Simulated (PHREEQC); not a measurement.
A solution holds 0.1 mol/kgw CaCl2, 0.0001 mol/kgw Sr(OH)2 and 0.00024 mol/kgw H2SO4, at 74 °C. Closed to the air; pH follows from the charge balance.

Computed with PHREEQC (ion-association model, phreeqc.dat).

```json
[
 {"quantity": "pH", "before": "3.67", "after": "4.52"},
 {"quantity": "CaOH+ (mol/kgw)", "before": "2.80e-11", "after": "1.95e-10"},
 {"quantity": "SI of Gypsum (CaSO4:2H2O)", "before": "-1.52", "after": "-1.82"},
 {"quantity": "SI of Celestite (SrSO4)", "before": "-2.27", "after": "-2.57"}
]
```

Which change was made?
A) CaCl2 from 0.1 to 0.11 mol/kgw
B) Sr(OH)2 replaced by SrCl2 at the same molality
C) H2SO4 from 0.00024 to 0.00012 mol/kgw
D) 0.075 mol/kgw TMAH added
E) Sr(OH)2 from 0.0001 to 5e-05 mol/kgw

C, H2SO4 from 0.00024 to 0.00012 mol/kgw

Precipitation was switched off in this run. Constants without temperature data keep their 25 °C values here.
